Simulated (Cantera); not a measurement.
Cantera run, input and output.

```python
import numpy as np
import cantera as ct

gas = ct.Solution("gri30.yaml")
gas.TPX = 2275, 1333, {'CH4': 0.01, 'H2': 1, 'CO2': 0.0093, 'N2': 0.0011}
reactor = ct.IdealGasConstPressureReactor(gas, energy="off", clone=False)
net = ct.ReactorNet([reactor])
net.rtol, net.atol = 1e-08, 1e-18
show = ['CH4', 'H2', 'CO2', 'H2O', 'H', 'C2H6']
times = np.geomspace(0.0008, 20, 9)

steps = ct.SolutionArray(gas, extra=["t"])
rows = []
print(f"{'t/s':>10s}{'T/K':>9s}{'P/Pa':>11s}" + "".join(f"{s:>11s}" for s in show))
for t in times:
    while net.time < t:
        t_next = net.step()
        steps.append(gas.state, t=t_next)
    rows.append([np.interp(t, steps.t, y) for y in (steps.T, steps.P, *steps(*show).X.T)])
    print(f"{t:10.3e}{rows[-1][0]:9.1f}{rows[-1][1]:11.4g}" + "".join(f"{x:11.3e}" for x in rows[-1][2:]))
rate = np.gradient(steps.T, steps.t)
print("integrator steps:", len(steps.t))
if steps.T.max() > steps.T[0] + 200:
    print(f"time of steepest temperature rise: {steps.t[rate.argmax()]:.4e} s")
gas.TPX = 2275, 1333, {'CH4': 0.01, 'H2': 1, 'CO2': 0.0093, 'N2': 0.0011}
gas.equilibrate("TP")
print(f"equilibrium (TP): T = {gas.T:.1f} K  " + "  ".join(f"{s} {gas[s].X[0]:.3e}" for s in show))
```

It prints:

```
       t/s      T/K       P/Pa        CH4         H2        CO2        H2O          H       C2H6
 8.000e-04   2275.0       1333  9.430e-03  9.779e-01  8.853e-03  2.499e-04  1.863e-03  2.906e-08
 2.837e-03   2275.0       1333  8.505e-03  9.712e-01  6.423e-03  2.644e-03  6.356e-03  1.695e-07
 1.006e-02   2275.0       1333  4.570e-03  9.569e-01  2.415e-04  8.601e-03  1.646e-02  1.578e-07
 3.567e-02   2275.0       1333  7.204e-04  9.512e-01  1.488e-05  8.063e-03  2.502e-02  5.868e-09
 1.265e-01   2275.0       1333  2.199e-04  9.443e-01  1.336e-05  5.957e-03  3.342e-02  6.967e-10
 4.485e-01   2275.0       1333  6.428e-05  9.335e-01  6.377e-06  2.139e-03  4.650e-02  7.619e-11
 1.591e+00   2275.0       1333  9.205e-06  9.170e-01  7.888e-07  2.336e-04  6.423e-02  1.955e-12
 5.640e+00   2275.0       1333  1.013e-06  9.108e-01  5.209e-09  1.517e-06  7.064e-02  2.635e-14
 2.000e+01   2275.0       1333  7.226e-07  9.107e-01  1.441e-10  4.197e-08  7.070e-02  1.395e-14
integrator steps: 1832
equilibrium (TP): T = 2275.0 K  CH4 5.534e-07  H2 9.107e-01  CO2 1.434e-10  H2O 4.176e-08  H 7.070e-02  C2H6 8.137e-15
```

Model: GRI-Mech 3.0 (53 species, 325 reactions), integrated in Cantera. Radical loss at walls, strong at low pressure, is not modelled.
